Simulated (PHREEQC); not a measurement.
0.095 g of hydrous ferric oxide (600 m²/g; 0.2 weak and 0.005 strong sites per Fe, Dzombak-Morel constants, diffuse double layer) in 1 kg of water with 0.001 mol/kgw of an inert sodium salt and 0.0005 mmol/kgw CaCl2 and 0.6 mmol/kgw CuSO4, at 25 °C; the pH is set by adding NaOH or the inert anion's acid. O2 is buffered at 0.21 atm. CO2 from the air is kept out. Nothing may precipitate in this run.

Base run: PHREEQC, ion-association model, wateq4f.dat. Each further column changes one thing. The table gives Cu sorbed (%).

```csv
pH,base,no electrostatic term (-no_edl),background salt from 0.001 to 0.0001 mol/kgw,oxide from 0.095 to 0.47 g/kgw,8.1e-05 mol/kgw CdCl2 added
4,0.7,0.9,0.7,3.6,0.7
4.67,3.9,6.4,3.9,18.0,3.8
5.33,16.7,27.5,16.7,63.9,16.7
6,23.5,35.8,23.4,92.1,23.5
6.67,24.7,36.4,24.5,98.3,24.7
7.33,24.3,36.4,24.2,97.9,24.3
8.67,18.7,36.1,18.6,84.9,16.3
9.33,17.7,33.3,17.7,82.5,9.1
10,17.4,16.1,17.4,81.4,5.3
10.67,17.1,2.2,17.1,80.0,4.5
11.33,16.4,0.3,16.5,76.5,3.9
12,14.1,0.0,14.2,64.5,2.6
```

In at least one series the solution becomes supersaturated in solids that the run did not let form, among them Tenorite, Brochantite, Antlerite. The database's constant for dissolved Cu(OH)2 is higher than later reviews accept.
